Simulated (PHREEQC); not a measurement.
PHREEQC input (ion-association model, phreeqc.dat):

```
SOLUTION 1
  temp 45
  units mol/kgw
  pH 7 charge
  Cl 0.017
  S(6) 0.120285
  Al 0.00019
  Mn(2) 0.12
END
```

Output:

```
Initial solution 1.

-----------------------------Solution composition------------------------------

	Elements           Molality       Moles

	Al                1.900e-04   1.900e-04
	Cl                1.700e-02   1.700e-02
	Mn(2)             1.200e-01   1.200e-01
	S(6)              1.203e-01   1.203e-01

----------------------------Description of solution----------------------------

                                       pH  =   2.381      Charge balance
                                       pe  =   4.000
    Specific Conductance (µS/cm,  45°C)  = 16893
                        Density (g/cm³)  =   1.00725
                               Volume (L)  =   1.01144
                        Activity of water  =   0.997
                 Ionic strength (mol/kgw)  =   2.400e-01
                       Mass of water (kg)  =   1.000e+00
                 Total alkalinity (eq/kg)  =  -1.700e-02
                       Temperature (°C)  =  45.00
                  Electrical balance (eq)  =   9.519e-14
 Percent error, 100*(Cat-|An|)/(Cat+|An|)  =   0.00
                               Iterations  =  14
                                  Total H  = 1.110294e+02
                                  Total O  = 5.598736e+01

----------------------------Distribution of species----------------------------

                                               Log       Log       Log    mole V
   Species          Molality    Activity  Molality  Activity     Gamma  cm³/mol

   H+              5.305e-03   4.163e-03    -2.275    -2.381    -0.105      0.00
   OH-             1.413e-11   9.656e-12   -10.850   -11.015    -0.165     -2.99
   H2O             5.551e+01   9.965e-01     1.744    -0.002     0.000     18.19
Al            1.900e-04
   AlSO4+          1.206e-04   8.543e-05    -3.919    -4.068    -0.150     (0)
   Al(SO4)2-       5.501e-05   3.897e-05    -4.260    -4.409    -0.150     (0)
   Al+3            1.420e-05   1.603e-06    -4.848    -5.795    -0.947    -41.88
   AlHSO4+2        1.382e-07   3.953e-08    -6.859    -7.403    -0.544     (0)
   AlOH+2          4.738e-08   1.328e-08    -7.324    -7.877    -0.552    -27.51
   Al(OH)2+        1.613e-10   1.174e-10    -9.792    -9.930    -0.138     (0)
   Al(OH)3         1.412e-14   1.492e-14   -13.850   -13.826     0.024     (0)
   Al(OH)4-        1.385e-17   9.810e-18   -16.859   -17.008    -0.150     (0)
Cl            1.700e-02
   Cl-             1.586e-02   1.100e-02    -1.800    -1.959    -0.159     18.77
   MnCl+           1.133e-03   8.154e-04    -2.946    -3.089    -0.143      0.44
   MnCl2           3.704e-06   3.914e-06    -5.431    -5.407     0.024     66.83
   MnCl3-          1.648e-08   1.186e-08    -7.783    -7.926    -0.143     43.72
H(0)          1.927e-16
   H2              9.635e-17   1.018e-16   -16.016   -15.992     0.024     28.59
Mn(2)         1.200e-01
   Mn+2            6.097e-02   1.820e-02    -1.215    -1.740    -0.525    -17.28
   MnSO4           5.789e-02   6.118e-02    -1.237    -1.213     0.024     15.67
   MnCl+           1.133e-03   8.154e-04    -2.946    -3.089    -0.143      0.44
   MnCl2           3.704e-06   3.914e-06    -5.431    -5.407     0.024     66.83
   MnCl3-          1.648e-08   1.186e-08    -7.783    -7.926    -0.143     43.72
   MnOH+           7.173e-10   5.160e-10    -9.144    -9.287    -0.143     (0)
   Mn(OH)3-        5.499e-30   3.956e-30   -29.260   -29.403    -0.143     (0)
O(0)          0.000e+00
   O2              0.000e+00   0.000e+00   -54.374   -54.350     0.024     31.67
S(6)          1.203e-01
   MnSO4           5.789e-02   6.118e-02    -1.237    -1.213     0.024     15.67
   SO4-2           5.047e-02   1.322e-02    -1.297    -1.879    -0.582     18.05
   HSO4-           1.169e-02   8.552e-03    -1.932    -2.068    -0.136     41.64
   AlSO4+          1.206e-04   8.543e-05    -3.919    -4.068    -0.150     (0)
   Al(SO4)2-       5.501e-05   3.897e-05    -4.260    -4.409    -0.150     (0)
   AlHSO4+2        1.382e-07   3.953e-08    -6.859    -7.403    -0.544     (0)

------------------------------Saturation indices-------------------------------

  Phase               SI** log IAP   log K(318 K,   1 atm)

  Al(OH)3(a)       -8.24      1.34    9.58  Al(OH)3
  Gibbsite         -5.72      1.34    7.06  Al(OH)3
  H2(g)           -12.86    -15.99   -3.13  H2
  H2O(g)           -1.03     -0.00    1.03  H2O
  Hausmannite     -34.57     21.82   56.39  Mn3O4
  Manganite       -15.94      9.40   25.34  MnOOH
  O2(g)           -51.34    -54.35   -3.01  O2
  Pyrochroite     -12.18      3.02   15.20  Mn(OH)2
  Pyrolusite      -22.60     15.78   38.38  MnO2:H2O

**For a gas, SI = log10(fugacity). Fugacity = pressure * phi / 1 atm.
  For ideal gases, phi = 1.
```

Precipitation was switched off in this run. Away from 25 °C the constants follow the database's enthalpies or fits; those with neither stay at their 25 °C values. Rows of some solids may be left out of the saturation table. The pe isn't typed and stays at its default of 4, so the indices of metals, sulfur and redox gases mean little. Solids whose constants lack an enthalpy keep their 25 °C log K in the table.
